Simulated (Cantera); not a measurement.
A freely propagating, adiabatic, planar premixed flame of C₂H₆ : O₂ : N₂ = 1 : 4.12 : 18.1 (molar parts), equivalence ratio 0.85, unburnt at 325 K and 760 Torr; unity-Lewis-number transport, grid criteria slope 0.08 and curve 0.16, no radiation.

Detailed kinetics in Cantera: GRI-Mech 3.0 (53 species, 325 reactions). Unity Lewis numbers drop preferential diffusion, which matters most where H2 and H carry the flame. Burning velocities carry a grid error of a few per cent, more on coarse grids.

Task: Predict: laminar burning velocity; thermal thickness; peak x(CH₂); peak x(CH₂CO); peak x(HO₂).

Result: 
```json
{
 "laminar_burning_velocity": "23.6 cm/s",
 "thermal_thickness": "0.573 mm",
 "peak x(CH₂)": "1.88e-5",
 "peak x(CH₂CO)": "0.000397",
 "peak x(HO₂)": "0.000254"
}
```
